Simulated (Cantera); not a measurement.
Input (Python, Cantera):

```python
import numpy as np
import cantera as ct

gas = ct.Solution("gri30.yaml")
gas.TPX = 1350, 1000000, {'C2H6': 0.011, 'O2': 0.0041, 'N2': 1}
reactor = ct.IdealGasConstPressureReactor(gas, energy="off", clone=False)
net = ct.ReactorNet([reactor])
net.rtol, net.atol = 1e-08, 1e-18
show = ['C2H6', 'O2', 'HCN', 'OH', 'NO']
times = np.geomspace(5e-06, 60, 15)

steps = ct.SolutionArray(gas, extra=["t"])
rows = []
print(f"{'t/s':>10s}{'T/K':>9s}{'P/Pa':>11s}" + "".join(f"{s:>11s}" for s in show))
for t in times:
    while net.time < t:
        t_next = net.step()
        steps.append(gas.state, t=t_next)
    rows.append([np.interp(t, steps.t, y) for y in (steps.T, steps.P, *steps(*show).X.T)])
    print(f"{t:10.3e}{rows[-1][0]:9.1f}{rows[-1][1]:11.4g}" + "".join(f"{x:11.3e}" for x in rows[-1][2:]))
rate = np.gradient(steps.T, steps.t)
print("integrator steps:", len(steps.t))
if steps.T.max() > steps.T[0] + 200:
    print(f"time of steepest temperature rise: {steps.t[rate.argmax()]:.4e} s")
gas.TPX = 1350, 1000000, {'C2H6': 0.011, 'O2': 0.0041, 'N2': 1}
gas.equilibrate("TP")
print(f"equilibrium (TP): T = {gas.T:.1f} K  " + "  ".join(f"{s} {gas[s].X[0]:.3e}" for s in show))
```

It prints:

```
       t/s      T/K       P/Pa       C2H6         O2        HCN         OH         NO
 5.000e-06   1350.0      1e+06  1.083e-02  4.039e-03  2.199e-16  2.695e-09  8.135e-17
 1.602e-05   1350.0      1e+06  1.079e-02  4.036e-03  7.860e-14  2.764e-08  3.566e-14
 5.132e-05   1350.0      1e+06  1.037e-02  3.997e-03  9.229e-12  1.696e-07  4.907e-12
 1.644e-04   1350.0      1e+06  8.241e-03  3.759e-03  1.260e-10  2.911e-07  6.534e-11
 5.267e-04   1350.0      1e+06  2.641e-03  2.433e-03  2.050e-09  4.209e-07  8.346e-10
 1.688e-03   1350.0      1e+06  2.167e-04  5.417e-04  1.190e-08  4.680e-08  2.232e-09
 5.406e-03   1350.0      1e+06  4.236e-05  1.297e-04  1.471e-08  5.415e-09  1.577e-09
 1.732e-02   1350.0      1e+06  1.521e-05  3.021e-05  1.535e-08  1.382e-09  1.218e-09
 5.549e-02   1350.0      1e+06  6.744e-06  5.163e-06  1.545e-08  5.704e-10  1.000e-09
 1.778e-01   1350.0      1e+06  4.240e-06  2.242e-07  1.547e-08  4.072e-10  6.833e-10
 5.695e-01   1350.0      1e+06  3.862e-06  4.553e-11  1.550e-08  3.818e-10  2.266e-10
 1.825e+00   1350.0      1e+06  3.689e-06  2.365e-17  1.554e-08  3.518e-10  8.639e-12
 5.846e+00   1350.0      1e+06  3.513e-06  2.406e-17  1.561e-08  3.051e-10  5.007e-13
 1.873e+01   1350.0      1e+06  3.551e-06  2.565e-17  1.576e-08  2.617e-10  6.189e-13
 6.000e+01   1350.0      1e+06  3.609e-06  2.208e-17  1.616e-08  2.268e-10  5.866e-13
integrator steps: 2018
equilibrium (TP): T = 1350.0 K  C2H6 8.645e-07  O2 4.628e-26  HCN 8.946e-03  OH 5.806e-15  NO 2.820e-16
```

Detailed kinetics in Cantera: GRI-Mech 3.0 (53 species, 325 reactions). GRI-Mech 3.0 stops at C3 and has no aromatics, soot or wall deposition, so with more carbon than oxygen in the feed, carbon stays in small species such as C2H2 where larger ones or solid carbon would form.
